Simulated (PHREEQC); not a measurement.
Part of a PHREEQC output (ion-association model, wateq4f.dat) (species under 1e-09 mol/kgw left out):

```
Initial solution 1.

-----------------------------Solution composition------------------------------

	Elements           Molality       Moles

	Cd                1.700e-03   1.700e-03
	Cl                3.400e-03   3.400e-03

----------------------------Description of solution----------------------------

                                       pH  =   5.802      Charge balance
                                       pe  =   4.000
                        Activity of water  =   1.000
                 Ionic strength (mol/kgw)  =   4.418e-03
                       Mass of water (kg)  =   1.000e+00
                 Total alkalinity (eq/kg)  =   3.712e-14
                       Temperature (°C)  =  75.00
                  Electrical balance (eq)  =   1.131e-12
 Percent error, 100*(Cat-|An|)/(Cat+|An|)  =   0.00
                               Iterations  =   5
                                  Total H  = 1.110124e+02
                                  Total O  = 5.550622e+01

----------------------------Distribution of species----------------------------

                                               Log       Log       Log    mole V
   Species          Molality    Activity  Molality  Activity     Gamma  cm³/mol

   H+              1.695e-06   1.578e-06    -5.771    -5.802    -0.031      0.00
   OH-             1.340e-07   1.237e-07    -6.873    -6.908    -0.035     (0)
   H2O             5.551e+01   9.999e-01     1.744    -0.000     0.000     18.48
Cd            1.700e-03
   Cd+2            1.361e-03   9.908e-04    -2.866    -3.004    -0.138     (0)
   CdCl+           3.336e-04   3.081e-04    -3.477    -3.511    -0.034     (0)
   CdCl2           4.240e-06   4.245e-06    -5.373    -5.372     0.000     (0)
   CdOH+           1.353e-06   1.250e-06    -5.869    -5.903    -0.034     (0)
   CdOHCl          2.007e-07   2.009e-07    -6.697    -6.697     0.000     (0)
   CdCl3-          1.559e-08   1.441e-08    -7.807    -7.841    -0.034     (0)
   Cd2OH+3         7.266e-09   3.559e-09    -8.139    -8.449    -0.310     (0)
Cl            3.400e-03
   Cl-             3.058e-03   2.823e-03    -2.515    -2.549    -0.035     (0)
   CdCl+           3.336e-04   3.081e-04    -3.477    -3.511    -0.034     (0)
   CdCl2           4.240e-06   4.245e-06    -5.373    -5.372     0.000     (0)
   CdOHCl          2.007e-07   2.009e-07    -6.697    -6.697     0.000     (0)
   CdCl3-          1.559e-08   1.441e-08    -7.807    -7.841    -0.034     (0)

------------------------------Saturation indices-------------------------------

  Phase               SI** log IAP   log K(348 K,   1 atm)

  Cd(gamma)       -22.68    -11.00   11.68  Cd
  Cd(OH)2          -5.05      8.60   13.65  Cd(OH)2
  Cd(OH)2(a)       -2.94      8.60   11.54  Cd(OH)2
  CdCl2            -6.95     -8.10   -1.15  CdCl2
  CdCl2:2.5H2O     -6.34     -8.10   -1.76  CdCl2:2.5H2O
  CdCl2:H2O        -6.20     -8.10   -1.90  CdCl2:H2O
  CdMetal         -22.60    -11.00   11.60  Cd
  CdOHCl           -2.49      0.25    2.74  CdOHCl
  H2(g)           -19.60    -22.94   -3.34  H2
  H2O(g)           -0.40     -0.00    0.40  H2O
  Monteponite      -2.56      8.60   11.16  CdO
  O2(g)           -29.58    -32.68   -3.10  O2

**For a gas, SI = log10(fugacity). Fugacity = pressure * phi / 1 atm.
  For ideal gases, phi = 1.
```

### Question
What share of the Cd does its main species hold, and what mean charge does dissolved Cd carry?

### Answer
Cd+2 holds 80 % of the Cd; over all its species the charge per Cd is 1.80.

Precipitation was switched off in this run. Complexes and solids missing from the database can't appear. Away from 25 °C the constants follow the database's enthalpies or fits; those with neither stay at their 25 °C values. Rows of some solids may be left out of the saturation table. The pe isn't typed and stays at its default of 4, so the indices of metals, sulfur and redox gases mean little. Solids whose constants lack an enthalpy keep their 25 °C log K in the table.
